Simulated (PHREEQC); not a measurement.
PHREEQC input (ion-association model, phreeqc.dat):

```
SOLUTION 1
  temp 25
  units mol/kgw
  pH 7 charge
  P 0.13
  Na 0.1405
  C(4) 0.0024
  Cl 0.0057
END
```

Output (species under 1e-10 mol/kgw left out):

```
Initial solution 1.

-----------------------------Solution composition------------------------------

	Elements           Molality       Moles

	C(4)              2.400e-03   2.400e-03
	Cl                5.700e-03   5.700e-03
	Na                1.405e-01   1.405e-01
	P                 1.300e-01   1.300e-01

----------------------------Description of solution----------------------------

                                       pH  =   5.368      Charge balance
                                       pe  =   4.000
    Specific Conductance (µS/cm,  25°C)  = 9554
                        Density (g/cm³)  =   1.00880
                               Volume (L)  =   1.00729
                        Activity of water  =   0.995
                 Ionic strength (mol/kgw)  =   1.443e-01
                       Mass of water (kg)  =   1.000e+00
                 Total alkalinity (eq/kg)  =   4.800e-03
                       Total CO2 (mol/kg)  =   2.400e-03
                       Temperature (°C)  =  25.00
                  Electrical balance (eq)  =   3.417e-16
 Percent error, 100*(Cat-|An|)/(Cat+|An|)  =   0.00
                               Iterations  =   9
                                  Total H  = 1.112682e+02
                                  Total O  = 5.603132e+01

----------------------------Distribution of species----------------------------

                                               Log       Log       Log    mole V
   Species          Molality    Activity  Molality  Activity     Gamma  cm³/mol

   H+              5.283e-06   4.282e-06    -5.277    -5.368    -0.091      0.00
   OH-             3.209e-09   2.353e-09    -8.494    -8.628    -0.135     -3.62
   H2O             5.551e+01   9.953e-01     1.744    -0.002     0.000     18.07
C(4)          2.400e-03
   CO2             2.095e-03   2.165e-03    -2.679    -2.664     0.014     34.43
   HCO3-           2.922e-04   2.238e-04    -3.534    -3.650    -0.116     25.34
   NaHCO3          1.304e-05   1.349e-05    -4.885    -4.870     0.014      1.80
   (CO2)2          8.325e-08   8.606e-08    -7.080    -7.065     0.014     68.87
   CO3-2           7.119e-09   2.452e-09    -8.148    -8.611    -0.463     -3.89
   NaCO3-          6.422e-09   4.891e-09    -8.192    -8.311    -0.118     -0.03
Cl            5.700e-03
   Cl-             5.700e-03   4.217e-03    -2.244    -2.375    -0.131     18.40
Na            1.405e-01
   Na+             1.401e-01   1.071e-01    -0.854    -0.970    -0.117     -1.01
   NaHPO4-         3.798e-04   2.909e-04    -3.421    -3.536    -0.116     43.87
   NaHCO3          1.304e-05   1.349e-05    -4.885    -4.870     0.014      1.80
   NaCO3-          6.422e-09   4.891e-09    -8.192    -8.311    -0.118     -0.03
P             1.300e-01
   H2PO4-          1.254e-01   9.605e-02    -0.902    -1.018    -0.116     33.70
   HPO4-2          4.179e-03   1.393e-03    -2.379    -2.856    -0.477      8.02
   NaHPO4-         3.798e-04   2.909e-04    -3.421    -3.536    -0.116     43.87
   H3PO4           5.858e-05   6.055e-05    -4.232    -4.218     0.014     47.41
   PO4-3           2.134e-09   1.466e-10    -8.671    -9.834    -1.163    -20.43

------------------------------Saturation indices-------------------------------

  Phase               SI** log IAP   log K(298 K,   1 atm)

  CO2(g)           -1.20     -2.66   -1.47  CO2
  H2(g)           -18.79    -21.89   -3.10  H2
  H2O(g)           -1.50     -0.00    1.50  H2O
  Halite           -4.92     -3.35    1.57  NaCl
  O2(g)           -45.72    -48.61   -2.89  O2

**For a gas, SI = log10(fugacity). Fugacity = pressure * phi / 1 atm.
  For ideal gases, phi = 1.
```

This is a speciation only: nothing precipitates in the calculation. Complexes and solids missing from the database can't appear. Rows of some solids may be left out of the saturation table. The pe isn't typed and stays at its default of 4, so the indices of metals, sulfur and redox gases mean little.
